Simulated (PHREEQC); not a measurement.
**Nickel, zinc or cadmium bath (model solution)**

Make-up at 20 °C: 0.01 mol ZnSO4, 0.24 mol Na2SO4 and 0.14 mol FeSO4 per kg of water. Closed to the air; pH follows from the charge balance.

Computed with PHREEQC (ion-association model, wateq4f.dat).

### Question
Give the saturation index SI = log(IAP/K) of Zn(OH)2-a (Zn(OH)2), Zincite(c) (ZnO), Zn(OH)2-e (Zn(OH)2), Mirabilite (Na2SO4:10H2O), before anything precipitates. Which could form?

### Answer
Zn(OH)2-a -3.61; Zincite(c) -2.57; Zn(OH)2-e -2.66; Mirabilite -1.22. All of them are undersaturated. (pH 6.07.)

The ionic strength is past about 0.7 mol/kgw, beyond the range of this activity model, so the values are rough.

A positive SI says that a solid can form, not how fast.
